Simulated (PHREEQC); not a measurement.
PHREEQC input (ion-association model, wateq4f.dat):

```
SOLUTION 1
  temp 20
  units mol/kgw
  pH 7 charge
  Cl 0.00935
  Ca 7.5e-05
  Cu(2) 0.0011
END
```

Output (species under 1e-12 mol/kgw left out):

```
Initial solution 1.

-----------------------------Solution composition------------------------------

	Elements           Molality       Moles

	Ca                7.500e-05   7.500e-05
	Cl                9.350e-03   9.350e-03
	Cu(2)             1.100e-03   1.100e-03

----------------------------Description of solution----------------------------

                                       pH  =   2.195      Charge balance
                                       pe  =   4.000
                        Activity of water  =   1.000
                 Ionic strength (mol/kgw)  =   1.050e-02
                       Mass of water (kg)  =   1.000e+00
                 Total alkalinity (eq/kg)  =  -7.000e-03
                       Temperature (°C)  =  20.00
                  Electrical balance (eq)  =   4.216e-13
 Percent error, 100*(Cat-|An|)/(Cat+|An|)  =   0.00
                               Iterations  =   9
                                  Total H  = 1.110194e+02
                                  Total O  = 5.550622e+01

----------------------------Distribution of species----------------------------

                                               Log       Log       Log    mole V
   Species          Molality    Activity  Molality  Activity     Gamma  cm³/mol

   H+              7.000e-03   6.387e-03    -2.155    -2.195    -0.040      0.00
   OH-             1.182e-12   1.063e-12   -11.927   -11.974    -0.046     (0)
   H2O             5.551e+01   9.997e-01     1.744    -0.000     0.000     18.05
Ca            7.500e-05
   Ca+2            7.500e-05   5.004e-05    -4.125    -4.301    -0.176     (0)
Cl            9.350e-03
   Cl-             9.336e-03   8.393e-03    -2.030    -2.076    -0.046     (0)
   CuCl+           1.428e-05   1.285e-05    -4.845    -4.891    -0.046     (0)
   CuCl2           5.470e-08   5.483e-08    -7.262    -7.261     0.001     (0)
   CuCl3-          1.658e-12   1.492e-12   -11.780   -11.826    -0.046     (0)
Cu(2)         1.100e-03
   Cu+2            1.086e-03   7.298e-04    -2.964    -3.137    -0.173     (0)
   CuCl+           1.428e-05   1.285e-05    -4.845    -4.891    -0.046     (0)
   CuCl2           5.470e-08   5.483e-08    -7.262    -7.261     0.001     (0)
   CuOH+           1.269e-09   1.142e-09    -8.897    -8.942    -0.046     (0)
   CuCl3-          1.658e-12   1.492e-12   -11.780   -11.826    -0.046     (0)

------------------------------Saturation indices-------------------------------

  Phase               SI** log IAP   log K(293 K,   1 atm)

  Atacamite        -9.34     -1.77    7.57  Cu2(OH)3Cl
  Cu(OH)2          -7.58      1.25    8.83  Cu(OH)2
  H2(g)           -12.39    -15.52   -3.13  H2
  H2O(g)           -1.64     -0.00    1.64  H2O
  Melanothallite  -11.17     -7.29    3.88  CuCl2
  O2(g)           -60.13    -62.99   -2.85  O2
  Portlandite     -23.10      0.09   23.19  Ca(OH)2
  Tenorite         -6.56      1.25    7.81  CuO

**For a gas, SI = log10(fugacity). Fugacity = pressure * phi / 1 atm.
  For ideal gases, phi = 1.
```

Precipitation was switched off in this run. Rows of some solids may be left out of the saturation table. The pe isn't typed and stays at its default of 4, so the indices of metals, sulfur and redox gases mean little.
